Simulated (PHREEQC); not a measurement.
Part of a PHREEQC output (ion-association model, phreeqc.dat) (species under 1e-09 mol/kgw left out):

```
Initial solution 1.

-----------------------------Solution composition------------------------------

	Elements           Molality       Moles

	Cl                2.200e-03   2.200e-03
	Cu(2)             6.300e-02   6.300e-02
	K                 2.200e-03   2.200e-03
	N(5)              1.260e-01   1.260e-01

----------------------------Description of solution----------------------------

                                       pH  =   4.011      Charge balance
                                       pe  =   4.000
    Specific Conductance (µS/cm,  50°C)  = 18818
                        Density (g/cm³)  =   0.99750
                               Volume (L)  =   1.01452
                        Activity of water  =   0.997
                 Ionic strength (mol/kgw)  =   1.905e-01
                       Mass of water (kg)  =   1.000e+00
                 Total alkalinity (eq/kg)  =   3.374e-17
                       Temperature (°C)  =  50.00
                  Electrical balance (eq)  =   2.485e-16
 Percent error, 100*(Cat-|An|)/(Cat+|An|)  =   0.00
                               Iterations  =   7
                                  Total H  = 1.110127e+02
                                  Total O  = 5.588434e+01

----------------------------Distribution of species----------------------------

                                               Log       Log       Log    mole V
   Species          Molality    Activity  Molality  Activity     Gamma  cm³/mol

   H+              1.230e-04   9.741e-05    -3.910    -4.011    -0.101      0.00
   H2O             5.551e+01   9.967e-01     1.744    -0.001     0.000     18.23
Cl            2.200e-03
   Cl-             1.889e-03   1.339e-03    -2.724    -2.873    -0.150     18.69
   CuCl+           3.107e-04   2.212e-04    -3.508    -3.655    -0.148     -3.48
   CuCl2           1.953e-07   2.040e-07    -6.709    -6.690     0.019     52.33
Cu(2)         6.300e-02
   Cu+2            6.257e-02   1.984e-02    -1.204    -1.702    -0.499    -26.07
   CuCl+           3.107e-04   2.212e-04    -3.508    -3.655    -0.148     -3.48
   Cu2(OH)2+2      6.001e-05   1.781e-05    -4.222    -4.749    -0.528     (0)
   CuOH+           2.852e-06   2.030e-06    -5.545    -5.692    -0.148     (0)
   CuCl2           1.953e-07   2.040e-07    -6.709    -6.690     0.019     52.33
   Cu(OH)2         4.154e-08   4.340e-08    -7.382    -7.362     0.019     (0)
K             2.200e-03
   K+              2.200e-03   1.551e-03    -2.658    -2.809    -0.152      9.95
N(5)          1.260e-01
   NO3-            1.260e-01   8.666e-02    -0.900    -1.062    -0.163     31.61

------------------------------Saturation indices-------------------------------

  Phase               SI** log IAP   log K(323 K,   1 atm)

  H2(g)           -16.14    -19.27   -3.14  H2
  H2O(g)           -0.92     -0.00    0.92  H2O
  O2(g)           -43.36    -46.39   -3.03  O2
  Sylvite          -6.70     -5.68    1.02  KCl

**For a gas, SI = log10(fugacity). Fugacity = pressure * phi / 1 atm.
  For ideal gases, phi = 1.
```

What share of the Cl does its main species hold, and what mean charge does dissolved Cl carry?

Cl- holds 86 % of the Cl; over all its species the charge per Cl is -0.72.

No solid was allowed to form. At this temperature some constants are extrapolated from 25 °C, and those without enthalpy data are left unchanged. Rows of some solids may be left out of the saturation table. The pe isn't typed and stays at its default of 4, so the indices of metals, sulfur and redox gases mean little. Solids whose constants lack an enthalpy keep their 25 °C log K in the table.
